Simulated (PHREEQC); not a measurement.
1 kg of water holding 0.42 mol H3BO3, 0.0052 mol KCl and 0.032 mol MgCl2 is evaporated at 30 °C; the solids stay in contact with the brine. CO2 from the air is kept out. Only these solids could form: Bischofite, Brucite, Carnallite, Sylvite, Boric_acid,s, KB5O8:4H2O, K2B4O7:4H2O, MgCl2_4H2O.

Model: Pitzer model, pitzer.dat, run in PHREEQC.

| water left (kg) | ionic strength | water activity | Boric_acid,s (mol) | Carnallite (mol) |
|---|---|---|---|---|
| 1 | 0.101 | 0.991 | 0 | 0 |
| 0.5552 | [?] | 0.983 | 0 | 0 |
| 0.2533 | [?] | [?] | 0.193 | 0 |
| 0.1407 | 0.720 | 0.972 | [?] | 0 |
| 0.06418 | [?] | 0.956 | 0.370 | 0 |
| 0.03564 | [?] | [?] | 0.396 | 0 |
| 0.01978 | 5.12 | [?] | 0.409 | 0 |
| 0.009028 | 11.2 | 0.616 | 0.418 | 0 |
| 0.004291 | 17.7 | 0.316 | 0.420 | 0.00512 |

Task: Some entries are withheld; supply them.

Result: 
- 0.5552, ionic strength: 0.182
- 0.2533, ionic strength: 0.400
- 0.2533, water activity: 0.977
- 0.1407, Boric_acid,s (mol): 0.299
- 0.06418, ionic strength: 1.58
- 0.03564, ionic strength: 2.84
- 0.03564, water activity: 0.929
- 0.01978, water activity: 0.865
